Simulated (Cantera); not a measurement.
**Thermodynamics of sublimation and decomposition of ceramics, feed TiN + N₂**

Input: 1 mol TiN, 0.34 mol N₂, held at 1.00 Torr.

Equilibrium computed with Cantera from the NASA thermochemical tables; the gas is ideal and each condensed phase is pure. Candidate condensed phases: Ti, TiN; 3 gas species. TiN: taken at fixed stoichiometry. Equilibrium is a limit: real reactors are often held back by kinetics, nucleation or transport.

At 2475 K the condensed part is TiN(s). From 2525 K to 2925 K nothing is condensed. The main Ti-bearing gas is Ti throughout.

```tsv
T (K)	x N₂	x Ti	x N	n TiN(s)
2475	0.745	0.255	5.47e-6	0.859
2525	0.457	0.543	6.80e-6	0
2575	0.457	0.543	1.06e-5	0
2625	0.457	0.543	1.63e-5	0
2675	0.457	0.543	2.46e-5	0
2725	0.456	0.543	3.66e-5	0
2775	0.456	0.543	5.37e-5	0
2825	0.456	0.543	7.78e-5	0
2875	0.456	0.543	0.000111	0
2925	0.456	0.543	0.000157	0
```
x: gas mole fraction; n: condensed amount in mol.
